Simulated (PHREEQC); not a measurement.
Part of a PHREEQC output (ion-association model, wateq4f.dat) (species under 1e-09 mol/kgw left out):

```
Initial solution 1.

-----------------------------Solution composition------------------------------

	Elements           Molality       Moles

	Cl                2.100e-02   2.100e-02
	Fe(3)             7.000e-03   7.000e-03
	N(-3)             3.600e-05   3.600e-05
	Se(6)             1.900e-03   1.900e-03

----------------------------Description of solution----------------------------

                                       pH  =   2.153      Charge balance
                                       pe  =   4.000
                        Activity of water  =   0.999
                 Ionic strength (mol/kgw)  =   3.622e-02
                       Mass of water (kg)  =   1.000e+00
                 Total alkalinity (eq/kg)  =  -1.776e-02
                       Temperature (°C)  =  55.00
                  Electrical balance (eq)  =   1.443e-10
 Percent error, 100*(Cat-|An|)/(Cat+|An|)  =   0.00
                               Iterations  =  19
                                  Total H  = 1.110262e+02
                                  Total O  = 5.551876e+01

----------------------------Distribution of species----------------------------

                                               Log       Log       Log    mole V
   Species          Molality    Activity  Molality  Activity     Gamma  cm³/mol

   H+              8.173e-03   7.030e-03    -2.088    -2.153    -0.065      0.00
   H2O             5.551e+01   9.994e-01     1.744    -0.000     0.000     18.28
Cl            2.100e-02
   Cl-             2.008e-02   1.656e-02    -1.697    -1.781    -0.084     (0)
   FeCl+2          8.916e-04   4.346e-04    -3.050    -3.362    -0.312     (0)
   FeCl2+          1.631e-05   1.355e-05    -4.788    -4.868    -0.080     (0)
   FeCl3           2.225e-08   2.244e-08    -7.653    -7.649     0.004     (0)
Fe(3)         7.000e-03
   FeOH+2          3.432e-03   1.673e-03    -2.464    -2.777    -0.312     (0)
   Fe+3            1.421e-03   3.662e-04    -2.848    -3.436    -0.589     (0)
   FeCl+2          8.916e-04   4.346e-04    -3.050    -3.362    -0.312     (0)
   Fe2(OH)2+4      4.737e-04   2.441e-05    -3.324    -4.612    -1.288     (0)
   Fe(OH)2+        2.641e-04   2.214e-04    -3.578    -3.655    -0.077     (0)
   FeCl2+          1.631e-05   1.355e-05    -4.788    -4.868    -0.080     (0)
   Fe3(OH)4+5      9.393e-06   9.130e-08    -5.027    -7.040    -2.012     (0)
   FeCl3           2.225e-08   2.244e-08    -7.653    -7.649     0.004     (0)
   Fe(OH)3         1.319e-08   1.330e-08    -7.880    -7.876     0.004     (0)
N(-3)         3.600e-05
   NH4+            3.600e-05   2.991e-05    -4.444    -4.524    -0.080     (0)
Se(6)         1.900e-03
   SeO4-2          1.364e-03   6.498e-04    -2.865    -3.187    -0.322     (0)
   HSeO4-          5.361e-04   4.454e-04    -3.271    -3.351    -0.080     (0)

------------------------------Saturation indices-------------------------------

  Phase               SI** log IAP   log K(328 K,   1 atm)

  Fe(OH)2.7Cl.3     4.88      1.84   -3.04  Fe(OH)2.7Cl0.3
  Fe(OH)3(a)       -1.87      3.02    4.89  Fe(OH)3
  Goethite          4.99      3.02   -1.97  FeOOH
  H2(g)           -12.31    -15.57   -3.27  H2
  H2O(g)           -0.81     -0.00    0.80  H2O
  Hematite         12.12      6.04   -6.07  Fe2O3
  Maghemite        -0.34      6.04    6.39  Fe2O3
  NH3(g)          -12.01    -10.78    1.22  NH3
  O2(g)           -49.39    -52.44   -3.05  O2

**For a gas, SI = log10(fugacity). Fugacity = pressure * phi / 1 atm.
  For ideal gases, phi = 1.
```

Problem. What share of the Se does its main species hold, and what mean charge does dissolved Se carry?

Solution. SeO4-2 holds 72 % of the Se; over all its species the charge per Se is -1.72.

No solid was allowed to form. The solution is supersaturated, for example in Hematite (slow to form), Goethite (slow to form), so a real one may precipitate; this is no full list. Away from 25 °C the constants follow the database's enthalpies or fits; those with neither stay at their 25 °C values. Rows of some solids may be left out of the saturation table. The pe isn't typed and stays at its default of 4, so the indices of metals, sulfur and redox gases mean little. Solids whose constants lack an enthalpy keep their 25 °C log K in the table.
